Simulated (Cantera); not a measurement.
Charge: 1 mol CHF3, 2.4 mol H2, 0.64 mol F2, at 2048.15 K and 4.90 Pa.

Cantera equilibrium calculation (NASA polynomials, part measured and part estimated; ideal gas, pure solids and liquids). Rates play no part.

| species | before | after |
|---|---|---|
| HF | 0.807 | 0.770 |
| H | 0.0983 | 0.178 |
| H2 | 0.0943 | 0.0491 |
| C3 | 1.80e-6 | 4.93e-5 |
| C | 1.71e-6 | 3.12e-5 |
| CF | 2.45e-6 | 2.73e-5 |
| C2H | 2.27e-6 | 1.58e-5 |
| F | 0.000419 | 0.00241 |
| C2H2 (acetylene) | 9.89e-5 | 0.000126 |
| C(graphite), mol | 0.999 | 0.997 |
Gas species are given as mole fractions.

Problem. What was changed between the two runs?
(A) pressure from 4.90 Pa to 13300 Pa
(B) temperature from 2048.15 K to 2200 K
(C) CHF3 replaced by C2F6
(D) temperature from 2048.15 K to 2348.15 K

Solution. B, temperature from 2048.15 K to 2200 K
